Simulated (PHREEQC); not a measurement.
Model water analysis in mmol/kgw, 20 °C, pH 5.92, pe 9.5:

```
constituent           mmol/kgw
--------------------  --------
Na                     0.00171
K                     2.56e-07
Ca                     0.00196
Mg                    0.000537
Cl                     0.00532
S(6)                  0.000579
Alkalinity (meq/kgw)  0.000188
Ba                    5.91e-06
Br                    6.37e-05
F                     1.57e-06
Si                    4.86e-05
B                     1.44e-05
```

Valence states are taken as typed.

All values are PHREEQC results (ion-association model, wateq4f.dat), not measurements.

```json
[
 {"quantity": "ionic strength (mol/kgw)", "before": "1.10e-5", "after": "1.30e-5"},
 {"quantity": "CO2 (mol/kgw)", "before": "4.01e-6", "after": "2.55e-5"},
 {"quantity": "HCO3- (mol/kgw)", "before": "1.39e-6", "after": "3.36e-6"},
 {"quantity": "HSO4- (mol/kgw)", "before": "6.01e-11", "after": "1.58e-10"},
 {"quantity": "CO3-2 (mol/kgw)", "before": "4.92e-11", "after": "4.53e-11"},
 {"quantity": "CaHCO3+ (mol/kgw)", "before": "3.14e-11", "after": "7.59e-11"},
 {"quantity": "SI of Quartz (SiO2)", "before": "-3.26", "after": "-3.26"},
 {"quantity": "SI of Barite (BaSO4)", "before": "-4.43", "after": "-4.43"}
]
```

Q: Name the change that produced these shifts.
A) F from 1.57e-06 to 7.85e-07 mmol/kgw
B) pH from 5.92 to 5.5 at the same alkalinity
C) pH from 5.92 to 6.22 at the same alkalinity

A: B, pH from 5.92 to 5.5 at the same alkalinity

Precipitation was switched off in this run. SiF6-2 is the database's only silicon fluoride. Real BF4- forms and hydrolyses slowly; the run takes it at equilibrium.
